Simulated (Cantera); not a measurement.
A Cantera script and what it prints.

```python
import numpy as np
import cantera as ct

gas_names = """
    Fe FeO Fe(OH)2 H HO2 H2 H2O H2O2 O OH O2 O3
""".split()
cond_names = """
    Fe(a) Fe(c) Fe(d) Fe(L) FeO(s) FeO(L) Fe(OH)2(s) Fe(OH)3(s) Fe2O3(s) Fe3O4(s) H2O(s) H2O(L)
""".split()


# ... load() reads the species with a 1 bar reference pressure and builds the phases ...
atoms = {
    'Fe3O4': {'Fe': 3, 'O': 4},
    'H2O': {'H': 2, 'O': 1},
    'O2': {'O': 2},
}
top_T = {'Fe2O3(s)': 1830, 'Fe3O4(s)': 1870}  # K; cautious upper limits of use, not melting points


# ... equilibrate(T, P, feed) seeds the gas with the atoms and calls Mixture.equilibrate('TP', solver="vcs", rtol=1e-11, max_steps=5000) ...
results = []
feed = {'Fe3O4': 1, 'H2O': 0.016, 'O2': 0.11}  # mol
for P in [1000, 3200, 10000, 32000, 100000, 320000, 1000000]:
    for T in [1398, 1423, 1448, 1473, 1498, 1523, 1548, 1573, 1598, 1623, 1648, 1673, 1698]:
        mix = equilibrate(T, P, feed)
        results.append((T, P, feed, dict(zip(mix.species_names, mix.species_moles))))

for T, P, feed, n in results:
    print(f"{T:7g} {P:10.4g}  " + (" + ".join(c for c in cond_names if n.get(c, 0) > 1e-12) or "gas only"))
```

It prints:

```
   1398       1000  Fe2O3(s) + Fe3O4(s)
   1423       1000  Fe2O3(s) + Fe3O4(s)
   1448       1000  Fe2O3(s) + Fe3O4(s)
   1473       1000  Fe2O3(s) + Fe3O4(s)
   1498       1000  Fe2O3(s) + Fe3O4(s)
   1523       1000  Fe3O4(s)
   1548       1000  Fe3O4(s)
   1573       1000  Fe3O4(s)
   1598       1000  Fe3O4(s)
   1623       1000  Fe3O4(s)
   1648       1000  Fe3O4(s)
   1673       1000  Fe3O4(s)
   1698       1000  Fe3O4(s)
   1398       3200  Fe2O3(s) + Fe3O4(s)
   1423       3200  Fe2O3(s) + Fe3O4(s)
   1448       3200  Fe2O3(s) + Fe3O4(s)
   1473       3200  Fe2O3(s) + Fe3O4(s)
   1498       3200  Fe2O3(s) + Fe3O4(s)
   1523       3200  Fe2O3(s) + Fe3O4(s)
   1548       3200  Fe2O3(s) + Fe3O4(s)
   1573       3200  Fe3O4(s)
   1598       3200  Fe3O4(s)
   1623       3200  Fe3O4(s)
   1648       3200  Fe3O4(s)
   1673       3200  Fe3O4(s)
   1698       3200  Fe3O4(s)
   1398      1e+04  Fe2O3(s) + Fe3O4(s)
   1423      1e+04  Fe2O3(s) + Fe3O4(s)
   1448      1e+04  Fe2O3(s) + Fe3O4(s)
   1473      1e+04  Fe2O3(s) + Fe3O4(s)
   1498      1e+04  Fe2O3(s) + Fe3O4(s)
   1523      1e+04  Fe2O3(s) + Fe3O4(s)
   1548      1e+04  Fe2O3(s) + Fe3O4(s)
   1573      1e+04  Fe2O3(s) + Fe3O4(s)
   1598      1e+04  Fe2O3(s) + Fe3O4(s)
   1623      1e+04  Fe3O4(s)
   1648      1e+04  Fe3O4(s)
   1673      1e+04  Fe3O4(s)
   1698      1e+04  Fe3O4(s)
   1398    3.2e+04  Fe2O3(s) + Fe3O4(s)
   1423    3.2e+04  Fe2O3(s) + Fe3O4(s)
   1448    3.2e+04  Fe2O3(s) + Fe3O4(s)
   1473    3.2e+04  Fe2O3(s) + Fe3O4(s)
   1498    3.2e+04  Fe2O3(s) + Fe3O4(s)
   1523    3.2e+04  Fe2O3(s) + Fe3O4(s)
   1548    3.2e+04  Fe2O3(s) + Fe3O4(s)
   1573    3.2e+04  Fe2O3(s) + Fe3O4(s)
   1598    3.2e+04  Fe2O3(s) + Fe3O4(s)
   1623    3.2e+04  Fe2O3(s) + Fe3O4(s)
   1648    3.2e+04  Fe2O3(s) + Fe3O4(s)
   1673    3.2e+04  Fe2O3(s) + Fe3O4(s)
   1698    3.2e+04  Fe3O4(s)
   1398      1e+05  Fe2O3(s) + Fe3O4(s)
   1423      1e+05  Fe2O3(s) + Fe3O4(s)
   1448      1e+05  Fe2O3(s) + Fe3O4(s)
   1473      1e+05  Fe2O3(s) + Fe3O4(s)
   1498      1e+05  Fe2O3(s) + Fe3O4(s)
   1523      1e+05  Fe2O3(s) + Fe3O4(s)
   1548      1e+05  Fe2O3(s) + Fe3O4(s)
   1573      1e+05  Fe2O3(s) + Fe3O4(s)
   1598      1e+05  Fe2O3(s) + Fe3O4(s)
   1623      1e+05  Fe2O3(s) + Fe3O4(s)
   1648      1e+05  Fe2O3(s) + Fe3O4(s)
   1673      1e+05  Fe2O3(s) + Fe3O4(s)
   1698      1e+05  Fe2O3(s) + Fe3O4(s)
   1398    3.2e+05  Fe2O3(s) + Fe3O4(s)
   1423    3.2e+05  Fe2O3(s) + Fe3O4(s)
   1448    3.2e+05  Fe2O3(s) + Fe3O4(s)
   1473    3.2e+05  Fe2O3(s) + Fe3O4(s)
   1498    3.2e+05  Fe2O3(s) + Fe3O4(s)
   1523    3.2e+05  Fe2O3(s) + Fe3O4(s)
   1548    3.2e+05  Fe2O3(s) + Fe3O4(s)
   1573    3.2e+05  Fe2O3(s) + Fe3O4(s)
   1598    3.2e+05  Fe2O3(s) + Fe3O4(s)
   1623    3.2e+05  Fe2O3(s) + Fe3O4(s)
   1648    3.2e+05  Fe2O3(s) + Fe3O4(s)
   1673    3.2e+05  Fe2O3(s) + Fe3O4(s)
   1698    3.2e+05  Fe2O3(s) + Fe3O4(s)
   1398      1e+06  Fe2O3(s) + Fe3O4(s)
   1423      1e+06  Fe2O3(s) + Fe3O4(s)
   1448      1e+06  Fe2O3(s) + Fe3O4(s)
   1473      1e+06  Fe2O3(s) + Fe3O4(s)
   1498      1e+06  Fe2O3(s) + Fe3O4(s)
   1523      1e+06  Fe2O3(s) + Fe3O4(s)
   1548      1e+06  Fe2O3(s) + Fe3O4(s)
   1573      1e+06  Fe2O3(s) + Fe3O4(s)
   1598      1e+06  Fe2O3(s) + Fe3O4(s)
   1623      1e+06  Fe2O3(s) + Fe3O4(s)
   1648      1e+06  Fe2O3(s) + Fe3O4(s)
   1673      1e+06  Fe2O3(s) + Fe3O4(s)
   1698      1e+06  Fe2O3(s) + Fe3O4(s)
```

Cantera equilibrium calculation (NASA polynomials, part measured and part estimated; ideal gas, pure solids and liquids). Mutual solubility and eutectic melting of coexisting phases are not modelled.
